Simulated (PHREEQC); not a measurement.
PHREEQC input (ion-association model, wateq4f.dat):

```
SOLUTION 1
  temp 25
  units mmol/kgw
  pH 7 charge
  S(6) 0.13
  Zn 0.13
  Cl 0.0021
END
```

Output:

```
Initial solution 1.

-----------------------------Solution composition------------------------------

	Elements           Molality       Moles

	Cl                2.100e-06   2.100e-06
	S(6)              1.300e-04   1.300e-04
	Zn                1.300e-04   1.300e-04

----------------------------Description of solution----------------------------

                                       pH  =   5.680      Charge balance
                                       pe  =   4.000
                        Activity of water  =   1.000
                 Ionic strength (mol/kgw)  =   5.097e-04
                       Mass of water (kg)  =   1.000e+00
                 Total alkalinity (eq/kg)  =  -2.100e-06
                       Temperature (°C)  =  25.00
                  Electrical balance (eq)  =   2.453e-13
 Percent error, 100*(Cat-|An|)/(Cat+|An|)  =   0.00
                               Iterations  =   6
                                  Total H  = 1.110124e+02
                                  Total O  = 5.550674e+01

----------------------------Distribution of species----------------------------

                                               Log       Log       Log    mole V
   Species          Molality    Activity  Molality  Activity     Gamma  cm³/mol

   H+              2.143e-06   2.091e-06    -5.669    -5.680    -0.011      0.00
   OH-             4.913e-09   4.788e-09    -8.309    -8.320    -0.011     (0)
   H2O             5.551e+01   1.000e+00     1.744    -0.000     0.000     18.07
Cl            2.100e-06
   Cl-             2.099e-06   2.046e-06    -5.678    -5.689    -0.011     (0)
   ZnCl+           6.475e-10   6.311e-10    -9.189    -9.200    -0.011     (0)
   ZnOHCl          3.713e-12   3.714e-12   -11.430   -11.430     0.000     (0)
   ZnCl2           1.352e-15   1.352e-15   -14.869   -14.869     0.000     (0)
   ZnCl3-          3.184e-21   3.103e-21   -20.497   -20.508    -0.011     (0)
   ZnCl4-2         3.525e-27   3.182e-27   -26.453   -26.497    -0.044     (0)
H(0)          6.188e-23
   H2              3.094e-23   3.095e-23   -22.509   -22.509     0.000     (0)
O(0)          0.000e+00
   O2              0.000e+00   0.000e+00   -47.361   -47.361     0.000     (0)
S(6)          1.300e-04
   SO4-2           1.269e-04   1.146e-04    -3.897    -3.941    -0.044     (0)
   ZnSO4           3.077e-06   3.078e-06    -5.512    -5.512     0.000     (0)
   HSO4-           2.389e-08   2.329e-08    -7.622    -7.633    -0.011     (0)
   Zn(SO4)2-2      3.177e-09   2.866e-09    -8.498    -8.543    -0.045     (0)
Zn            1.300e-04
   Zn+2            1.269e-04   1.146e-04    -3.897    -3.941    -0.044     (0)
   ZnSO4           3.077e-06   3.078e-06    -5.512    -5.512     0.000     (0)
   ZnOH+           6.167e-08   6.011e-08    -7.210    -7.221    -0.011     (0)
   Zn(SO4)2-2      3.177e-09   2.866e-09    -8.498    -8.543    -0.045     (0)
   ZnCl+           6.475e-10   6.311e-10    -9.189    -9.200    -0.011     (0)
   Zn(OH)2         3.300e-10   3.301e-10    -9.481    -9.481     0.000     (0)
   ZnOHCl          3.713e-12   3.714e-12   -11.430   -11.430     0.000     (0)
   ZnCl2           1.352e-15   1.352e-15   -14.869   -14.869     0.000     (0)
   Zn(OH)3-        5.123e-16   4.992e-16   -15.291   -15.302    -0.011     (0)
   ZnCl3-          3.184e-21   3.103e-21   -20.497   -20.508    -0.011     (0)
   Zn(OH)4-2       4.195e-23   3.784e-23   -22.377   -22.422    -0.045     (0)
   ZnCl4-2         3.525e-27   3.182e-27   -26.453   -26.497    -0.044     (0)

------------------------------Saturation indices-------------------------------

  Phase               SI** log IAP   log K(298 K,   1 atm)

  Bianchite        -6.12     -7.88   -1.76  ZnSO4:6H2O
  Goslarite        -5.92     -7.88   -1.96  ZnSO4:7H2O
  H2(g)           -19.36    -22.51   -3.15  H2
  H2O(g)           -1.51     -0.00    1.51  H2O
  O2(g)           -44.47    -47.36   -2.89  O2
  Zincite(c)       -3.72      7.42   11.14  ZnO
  Zincosite       -10.89     -7.88    3.01  ZnSO4
  Zn(OH)2-a        -5.03      7.42   12.45  Zn(OH)2
  Zn(OH)2-b        -4.33      7.42   11.75  Zn(OH)2
  Zn(OH)2-c        -4.78      7.42   12.20  Zn(OH)2
  Zn(OH)2-e        -4.08      7.42   11.50  Zn(OH)2
  Zn(OH)2-g        -4.29      7.42   11.71  Zn(OH)2
  Zn2(OH)2SO4      -7.96     -0.46    7.50  Zn2(OH)2SO4
  Zn2(OH)3Cl      -11.73      3.47   15.20  Zn2(OH)3Cl
  Zn3O(SO4)2      -27.36     -8.34   19.02  ZnO:2ZnSO4
  Zn4(OH)6SO4     -14.03     14.37   28.40  Zn4(OH)6SO4
  Zn5(OH)8Cl2     -24.14     14.36   38.50  Zn5(OH)8Cl2
  ZnCl2           -22.35    -15.32    7.03  ZnCl2
  ZnMetal         -37.70    -11.94   25.76  Zn
  ZnO(a)           -3.89      7.42   11.31  ZnO
  ZnSO4:H2O        -7.31     -7.88   -0.57  ZnSO4:H2O

**For a gas, SI = log10(fugacity). Fugacity = pressure * phi / 1 atm.
  For ideal gases, phi = 1.
```

No solid was allowed to form. Rows of some solids may be left out of the saturation table. The pe isn't typed and stays at its default of 4, so the indices of metals, sulfur and redox gases mean little.
